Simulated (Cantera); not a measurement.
Source: NASA polynomial tables (part measured, part estimated), evaluated in Cantera. Values are per mole of reaction as written; species without (g) are pure solids or liquids, kept so even where they would boil at 1 bar.

NO2(g) + Cr2O3 + 5 H2O(g) → Cr2N + 10 OH(g)

```json
[
 {"T (K)": "500", "ΔH° (kJ)": "2586.2", "ΔS° (J/K)": "659.3", "ΔG° (kJ)": "2256.5", "log10 K": "-235.73"},
 {"T (K)": "650", "ΔH° (kJ)": "…", "ΔS° (J/K)": "…", "ΔG° (kJ)": "…", "log10 K": "…"},
 {"T (K)": "800", "ΔH° (kJ)": "2593.5", "ΔS° (J/K)": "671.1", "ΔG° (kJ)": "2056.6", "log10 K": "-134.28"},
 {"T (K)": "950", "ΔH° (kJ)": "…", "ΔS° (J/K)": "…", "ΔG° (kJ)": "…", "log10 K": "…"},
 {"T (K)": "1100", "ΔH° (kJ)": "2597.1", "ΔS° (J/K)": "675.0", "ΔG° (kJ)": "1854.6", "log10 K": "-88.06"},
 {"T (K)": "1250", "ΔH° (kJ)": "…", "ΔS° (J/K)": "…", "ΔG° (kJ)": "…", "log10 K": "…"},
 {"T (K)": "1400", "ΔH° (kJ)": "2599.9", "ΔS° (J/K)": "677.3", "ΔG° (kJ)": "1651.7", "log10 K": "-61.63"},
 {"T (K)": "1550", "ΔH° (kJ)": "2601.2", "ΔS° (J/K)": "678.2", "ΔG° (kJ)": "1550.0", "log10 K": "-52.24"},
 {"T (K)": "1700", "ΔH° (kJ)": "…", "ΔS° (J/K)": "…", "ΔG° (kJ)": "…", "log10 K": "…"},
 {"T (K)": "1850", "ΔH° (kJ)": "2604.0", "ΔS° (J/K)": "679.8", "ΔG° (kJ)": "1346.3", "log10 K": "-38.01"}
]
```

### Question
Some entries are withheld; supply them.

### Answer

- 650, ΔH° (kJ): 2590.6
- 650, ΔS° (J/K): 667.2
- 650, ΔG° (kJ): 2157.0
- 650, log10 K: -173.33
- 950, ΔH° (kJ): 2595.5
- 950, ΔS° (J/K): 673.4
- 950, ΔG° (kJ): 1955.7
- 950, log10 K: -107.53
- 1250, ΔH° (kJ): 2598.6
- 1250, ΔS° (J/K): 676.3
- 1250, ΔG° (kJ): 1753.2
- 1250, log10 K: -73.26
- 1700, ΔH° (kJ): 2602.6
- 1700, ΔS° (J/K): 679.0
- 1700, ΔG° (kJ): 1448.3
- 1700, log10 K: -44.50
